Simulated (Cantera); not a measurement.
A perfectly stirred reactor is fed with 10.1 % C2H4, 18.9 % O2, 71.0 % N2, equivalence ratio 1.6, at 0.530 bar; it is adiabatic with a 373 K inlet, and is followed from long to short residence time, starting on the burning branch (τ in s: 0.05, 0.027, 0.015, 0.008, 0.0043, 0.0024, 0.0013, 0.0007, 0.00038, 0.00021, 0.00011, 6.1e-05, 3.3e-05).

Detailed kinetics in Cantera: GRI-Mech 3.0 (53 species, 325 reactions). GRI-Mech 3.0 was tuned for natural gas; its chemistry of ethylene as a main component is partial and can be far from experiment.

Q: Predict: blow-out, bracketed by the residence times tried; x(C2H4) at τ = 50.0 ms; x(O2) at τ = 50.0 ms; x(NO) at τ = 50.0 ms; x(CH2CO) at τ = 50.0 ms; x(H) at τ = 50.0 ms; x(C2H4) at τ = 1.30 ms; x(O2) at τ = 1.30 ms; x(NO) at τ = 1.30 ms; x(CH2CO) at τ = 1.30 ms; x(H) at τ = 1.30 ms.

A: 
```json
{
  "blow_out_bracketed_by_the_residence_times_tried": "burning at 0.110 ms, out at 61.0 µs",
  "x(C2H4) at τ = 50.0 ms": "5.26e-6",
  "x(O2) at τ = 50.0 ms": "0.000126",
  "x(NO) at τ = 50.0 ms": "0.000289",
  "x(CH2CO) at τ = 50.0 ms": "1.16e-6",
  "x(H) at τ = 50.0 ms": "0.00561",
  "x(C2H4) at τ = 1.30 ms": "0.000121",
  "x(O2) at τ = 1.30 ms": "0.00164",
  "x(NO) at τ = 1.30 ms": "0.000262",
  "x(CH2CO) at τ = 1.30 ms": "1.60e-5",
  "x(H) at τ = 1.30 ms": "0.0103"
}
```
